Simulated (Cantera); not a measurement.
Cantera run, input and output.

```python
import numpy as np
import cantera as ct

gas = ct.Solution("gri30.yaml")
gas.TPX = 525, 29000, {'C2H4': 1.3, 'O2': 4.55, 'N2': 17.1}
flame = ct.FreeFlame(gas, width=0.095)
flame.set_refine_criteria(ratio=3, slope=0.08, curve=0.16)
flame.transport_model = "mixture-averaged"
flame.solve(loglevel=0, auto=True)
z, T = flame.grid, flame.T
thick = (T[-1] - T[0]) / np.gradient(T, z).max()
show = ['C2H4', 'O2', 'O', 'H2', 'CH3', 'H']
print(f"laminar burning velocity  {flame.velocity[0] * 100:.3f} cm/s")
print(f"burnt temperature         {T[-1]:.1f} K")
print(f"thermal thickness         {thick * 1e3:.4f} mm")
print(f"grid points               {len(z)}")
z0 = z[flame.heat_release_rate.argmax()]
print(f"{'z/mm':>9s}{'T/K':>9s}{'u/(m/s)':>9s}" + "".join(f"{s:>11s}" for s in show))
rows = []
for k in (-3, -2, -1.5, -1, -0.5, -0.25, 0, 0.25, 0.5, 1, 2, 4, 8):
    zz = z0 + k * thick
    rows.append([k * thick, np.interp(zz, z, T), np.interp(zz, z, flame.velocity),
                 *(np.interp(zz, z, flame.X[gas.species_index(s)]) for s in show)])
    print(f"{rows[-1][0] * 1e3:9.3f}{rows[-1][1]:9.1f}{rows[-1][2]:9.3f}" + "".join(f"{x:11.3e}" for x in rows[-1][3:]))
```

Output:

```
laminar burning velocity  211.923 cm/s
burnt temperature         2330.8 K
thermal thickness         0.8236 mm
grid points               179
     z/mm      T/K  u/(m/s)       C2H4         O2          O         H2        CH3          H
   -2.471    525.0    2.120  5.664e-02  1.982e-01  1.261e-12  1.736e-04  2.796e-09  7.070e-13
   -1.647    525.2    2.121  5.661e-02  1.981e-01  1.381e-10  6.591e-04  4.452e-08  8.871e-11
   -1.235    526.0    2.126  5.655e-02  1.979e-01  1.726e-09  1.468e-03  2.298e-07  1.300e-09
   -0.824    535.4    2.170  5.626e-02  1.968e-01  6.092e-08  3.637e-03  1.966e-06  1.250e-07
   -0.412    748.8    3.074  4.908e-02  1.801e-01  1.202e-05  9.698e-03  2.062e-04  1.235e-04
   -0.206   1149.5    4.800  3.070e-02  1.448e-01  2.088e-04  1.404e-02  7.327e-04  1.354e-03
    0.000   1551.2    6.586  8.981e-03  1.023e-01  1.511e-03  1.589e-02  8.105e-04  4.371e-03
    0.206   1752.7    7.495  8.907e-04  7.436e-02  5.110e-03  1.318e-02  2.074e-04  7.938e-03
    0.412   1804.2    7.715  3.518e-05  6.149e-02  8.865e-03  1.027e-02  1.697e-05  1.076e-02
    0.824   1836.2    7.818  3.184e-08  5.241e-02  1.153e-02  9.192e-03  7.358e-08  1.381e-02
    1.647   1876.3    7.944  3.226e-12  4.722e-02  1.215e-02  9.845e-03  4.232e-11  1.517e-02
    3.294   1928.3    8.126  7.515e-18  4.466e-02  1.138e-02  9.741e-03  1.070e-15  1.378e-02
    6.589   1997.4    8.376  8.105e-24  4.305e-02  9.641e-03  8.792e-03  1.502e-16  1.062e-02
```

Detailed kinetics in Cantera: GRI-Mech 3.0 (53 species, 325 reactions). GRI-Mech 3.0 was tuned for natural gas; its chemistry of ethylene as a main component is partial and can be far from experiment. Burning velocities carry a grid error of a few per cent, more on coarse grids.
